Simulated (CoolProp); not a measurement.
The fluid at 293.15 K and 0.0598 MPa (gas) is heated at constant pressure to 304.7 K. The same conditions are run with several fluids, on thermodynamics alone (safety and materials aside).

Values from CoolProp's reference Helmholtz-energy equation of state of each fluid (cis-2-butene: Lemmon 2005; R1123: Akasaka 2020; hydrogen sulfide: Lemmon 2006; ammonia: Gao 2020; R404A: Lemmon 2003). Blends and air are pseudo-pure fits.

Task: Rank cis-2-butene, R1123, hydrogen sulfide, ammonia, R404A by heat (kJ/kg), highest first.

Result: ammonia (24.6), cis-2-butene (17.0), hydrogen sulfide (11.7), R404A (10.1), R1123 (9.81)

```tsv
fluid	final density (kg/m³)
cis-2-butene	1.35
R1123	1.95
hydrogen sulfide	0.808
ammonia	0.404
R404A	2.33
```
